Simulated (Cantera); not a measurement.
Thermodynamics of silicon oxide and oxynitride deposition, feed SiF4 + O2 + N2

A closed system holds: 1 mol SiF4, 0.32 mol O2, 180 mol N2.

Cantera equilibrium calculation (NASA polynomials, part measured and part estimated; ideal gas, pure solids and liquids). Candidate condensed phases: Si, SiO2, Si2N2O, Si3N4; 28 gas species. The tables' values for SiF2, SiF3 are old estimates. The tables hold silica as quartz up to 1696 K and as liquid above; real silica turns to tridymite and cristobalite and melts near 1996 K. Equilibrium is a limit: real reactors are often held back by kinetics, nucleation or transport.

Task: Map the stable condensed phases over T = 748, 848, 948, 1048, 1148, 1248, 1348, 1448, 1548, 1648, 1748, 1848, 1948, 2048 K and P in Pa = 5, 21, 85, 350, 1400, 5900, 24000, 100000.

Result: 
```
T in K \ P in Pa
              5     21     85    350   1400   5900  24000 100000
   2048       A      A      A      A      A      A      A      A
   1948       A      A      A      A      A      A      A      A
   1848       A      A      A      A      A      A      A      A
   1748       A      A      A      A      A      A      A      A
   1648       A      A      A      A      A      A      A      A
   1548       A      B      A      A      A      A      A      A
   1448       B      B      A      A      A      A      A      A
   1348       A      A      A      A      A      A      A      A
   1248       A      A      A      A      A      A      A      A
   1148       A      A      A      A      A      A      A      A
   1048       A      A      A      A      A      A      A      A
    948       A      A      A      A      A      A      A      A
    848       A      A      A      A      A      A      A      A
    748       A      A      A      A      A      A      A      A
```
A: gas only; B: SiO2.
